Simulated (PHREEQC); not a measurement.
Part of a PHREEQC output (ion-association model, wateq4f.dat) (species under 1e-09 mol/kgw left out):

```
Initial solution 1.

-----------------------------Solution composition------------------------------

	Elements           Molality       Moles

	Cl                9.200e-02   9.200e-02
	Mn(2)             9.000e-03   9.000e-03
	Ni                4.600e-02   4.600e-02
	S(6)              9.000e-03   9.000e-03

----------------------------Description of solution----------------------------

                                       pH  =   5.881      Charge balance
                                       pe  =   4.000
                        Activity of water  =   0.998
                 Ionic strength (mol/kgw)  =   1.476e-01
                       Mass of water (kg)  =   1.000e+00
                 Total alkalinity (eq/kg)  =  -2.075e-18
                       Temperature (°C)  =  25.00
                  Electrical balance (eq)  =  -2.509e-12
 Percent error, 100*(Cat-|An|)/(Cat+|An|)  =  -0.00
                               Iterations  =   5
                                  Total H  = 1.110124e+02
                                  Total O  = 5.554222e+01

----------------------------Distribution of species----------------------------

                                               Log       Log       Log    mole V
   Species          Molality    Activity  Molality  Activity     Gamma  cm³/mol

   H+              1.623e-06   1.314e-06    -5.790    -5.881    -0.092      0.00
   OH-             1.039e-08   7.601e-09    -7.983    -8.119    -0.136     (0)
   H2O             5.551e+01   9.975e-01     1.744    -0.001     0.000     18.07
Cl            9.200e-02
   Cl-             8.733e-02   6.419e-02    -1.059    -1.193    -0.134     (0)
   NiCl+           2.768e-03   2.105e-03    -2.558    -2.677    -0.119     (0)
   MnCl+           9.118e-04   6.915e-04    -3.040    -3.160    -0.120     (0)
   NiCl2           4.742e-04   4.906e-04    -3.324    -3.309     0.015     (0)
   MnCl2           1.873e-05   1.938e-05    -4.728    -4.713     0.015     (0)
   MnCl3-          4.517e-07   3.426e-07    -6.345    -6.465    -0.120     (0)
Mn(2)         9.000e-03
   Mn+2            7.385e-03   2.644e-03    -2.132    -2.578    -0.446     (0)
   MnCl+           9.118e-04   6.915e-04    -3.040    -3.160    -0.120     (0)
   MnSO4           6.839e-04   7.075e-04    -3.165    -3.150     0.015     (0)
   MnCl2           1.873e-05   1.938e-05    -4.728    -4.713     0.015     (0)
   MnCl3-          4.517e-07   3.426e-07    -6.345    -6.465    -0.120     (0)
   MnOH+           6.805e-08   5.160e-08    -7.167    -7.287    -0.120     (0)
Ni            4.600e-02
   Ni+2            3.905e-02   1.305e-02    -1.408    -1.884    -0.476     (0)
   NiSO4           3.702e-03   3.830e-03    -2.432    -2.417     0.015     (0)
   NiCl+           2.768e-03   2.105e-03    -2.558    -2.677    -0.119     (0)
   NiCl2           4.742e-04   4.906e-04    -3.324    -3.309     0.015     (0)
   NiOH+           1.799e-06   1.368e-06    -5.745    -5.864    -0.119     (0)
   Ni(SO4)2-2      9.258e-07   3.095e-07    -6.033    -6.509    -0.476     (0)
S(6)          9.000e-03
   SO4-2           4.612e-03   1.505e-03    -2.336    -2.823    -0.486     (0)
   NiSO4           3.702e-03   3.830e-03    -2.432    -2.417     0.015     (0)
   MnSO4           6.839e-04   7.075e-04    -3.165    -3.150     0.015     (0)
   Ni(SO4)2-2      9.258e-07   3.095e-07    -6.033    -6.509    -0.476     (0)
   HSO4-           2.563e-07   1.922e-07    -6.591    -6.716    -0.125     (0)

------------------------------Saturation indices-------------------------------

  Phase               SI** log IAP   log K(298 K,   1 atm)

  Birnessite      -14.66     28.95   43.60  MnO2
  Bunsenite        -2.57      9.88   12.45  NiO
  H2(g)           -19.76    -22.91   -3.15  H2
  H2O(g)           -1.51     -0.00    1.51  H2O
  Hausmannite     -13.72     47.31   61.03  Mn3O4
  Manganite        -6.28     19.06   25.34  MnOOH
  MnCl2:4H2O       -7.68     -4.97    2.71  MnCl2:4H2O
  MnSO4            -8.07     -5.40    2.67  MnSO4
  Morenosite       -2.35     -4.71   -2.36  NiSO4:7H2O
  Ni(OH)2          -0.92      9.88   10.80  Ni(OH)2
  Ni4(OH)6SO4      -7.08     24.92   32.00  Ni4(OH)6SO4
  Nsutite         -13.62     28.95   42.56  MnO2
  O2(g)           -43.66    -46.56   -2.89  O2
  Pyrochroite      -6.02      9.18   15.20  Mn(OH)2
  Pyrolusite      -12.43     28.95   41.38  MnO2
  Retgersite       -2.67     -4.71   -2.04  NiSO4:6H2O

**For a gas, SI = log10(fugacity). Fugacity = pressure * phi / 1 atm.
  For ideal gases, phi = 1.
```

### Question
What share of the Mn does its main species hold, and what mean charge does dissolved Mn carry?

### Answer
Mn+2 holds 82 % of the Mn; over all its species the charge per Mn is 1.74.

This is a speciation only: nothing precipitates in the calculation. Species that the database lacks are ignored. Rows of some solids may be left out of the saturation table. The pe isn't typed and stays at its default of 4, so the indices of metals, sulfur and redox gases mean little.
